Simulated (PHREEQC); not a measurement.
PHREEQC input (ion-association model, phreeqc.dat):

```
SOLUTION 1
  temp 25
  units mol/kgw
  pH 7 charge
  N(-3) 0.019
  Si 0.0033
  K 0.0066
END
```

Output (species under 1e-08 mol/kgw left out):

```
Initial solution 1.

-----------------------------Solution composition------------------------------

	Elements           Molality       Moles

	K                 6.600e-03   6.600e-03
	N(-3)             1.900e-02   1.900e-02
	Si                3.300e-03   3.300e-03

----------------------------Description of solution----------------------------

                                       pH  =  11.488      Charge balance
                                       pe  =   4.000
    Specific Conductance (µS/cm,  25°C)  = 1099
                        Density (g/cm³)  =   0.99740
                               Volume (L)  =   1.00357
                        Activity of water  =   0.999
                 Ionic strength (mol/kgw)  =   6.803e-03
                       Mass of water (kg)  =   1.000e+00
                 Total alkalinity (eq/kg)  =   2.560e-02
                       Temperature (°C)  =  25.00
                  Electrical balance (eq)  =   2.038e-17
 Percent error, 100*(Cat-|An|)/(Cat+|An|)  =   0.00
                               Iterations  =   8
                                  Total H  = 1.110828e+02
                                  Total O  = 5.552281e+01

----------------------------Distribution of species----------------------------

                                               Log       Log       Log    mole V
   Species          Molality    Activity  Molality  Activity     Gamma  cm³/mol

   OH-             3.397e-03   3.110e-03    -2.469    -2.507    -0.038     -4.05
   H2O             5.551e+01   9.995e-01     1.744    -0.000     0.000     18.07
K             6.600e-03
   K+              6.600e-03   6.043e-03    -2.180    -2.219    -0.038      9.05
N(-3)         1.900e-02
   NH3             1.888e-02   1.891e-02    -1.724    -1.723     0.001     24.42
   NH4+            1.182e-04   1.080e-04    -3.927    -3.967    -0.039     18.01
Si            3.300e-03
   H3SiO4-         3.152e-03   2.888e-03    -2.501    -2.539    -0.038     28.02
   H2SiO4-2        8.467e-05   6.039e-05    -4.072    -4.219    -0.147     (0)
   H4SiO4          6.362e-05   6.372e-05    -4.196    -4.196     0.001     52.08

------------------------------Saturation indices-------------------------------

  Phase               SI** log IAP   log K(298 K,   1 atm)

  Chalcedony       -0.64     -4.20   -3.55  SiO2
  H2(g)           -31.02    -34.13   -3.10  H2
  H2O(g)           -1.50     -0.00    1.50  H2O
  NH3(g)           -3.52     -1.72    1.80  NH3
  O2(g)           -21.24    -24.13   -2.89  O2
  Quartz           -0.21     -4.20   -3.98  SiO2
  SiO2(a)          -1.48     -4.20   -2.71  SiO2

**For a gas, SI = log10(fugacity). Fugacity = pressure * phi / 1 atm.
  For ideal gases, phi = 1.
```

This is a speciation only: nothing precipitates in the calculation. Rows of some solids may be left out of the saturation table. The pe isn't typed and stays at its default of 4, so the indices of metals, sulfur and redox gases mean little. The printed conductance leaves out ions that have no diffusion coefficient in the database.
